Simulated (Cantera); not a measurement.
Predominance diagram of Mg at 925 K against the partial pressures of O2 and Cl2 (log10, bar). Cantera with NASA thermochemical tables; ideal gases at 1 bar, condensed phases pure. Candidates: Mg(l), MgCl2(s), MgO(s). Only these pure phases compete in this equilibrium. Not in the tables: oxide halides.

```
log p(Cl2) \ log p(O2)
        columns: -32, -30.4, -28.8, -27.2, -25.6, -24, -22.4, -20.8, -19.2, -17.6, -16, -14.4, -12.8, -11.2, -9.6, -8, -6.4, -4.8, -3.2, -1.6, 0
      0  A A A A A A A A A A A A A A A A A A A A B
   -0.9  A A A A A A A A A A A A A A A A A A A B B
   -1.9  A A A A A A A A A A A A A A A A A A B B B
   -2.8  A A A A A A A A A A A A A A A A B B B B B
   -3.7  A A A A A A A A A A A A A A A B B B B B B
   -4.6  A A A A A A A A A A A A A A B B B B B B B
   -5.6  A A A A A A A A A A A A A B B B B B B B B
   -6.5  A A A A A A A A A A A A B B B B B B B B B
   -7.4  A A A A A A A A A A A B B B B B B B B B B
   -8.4  A A A A A A A A A B B B B B B B B B B B B
   -9.3  A A A A A A A A B B B B B B B B B B B B B
  -10.2  A A A A A A A B B B B B B B B B B B B B B
  -11.1  A A A A A A B B B B B B B B B B B B B B B
  -12.1  A A A A A B B B B B B B B B B B B B B B B
    -13  A A A A B B B B B B B B B B B B B B B B B
```

A: MgCl2(s); B: MgO(s).
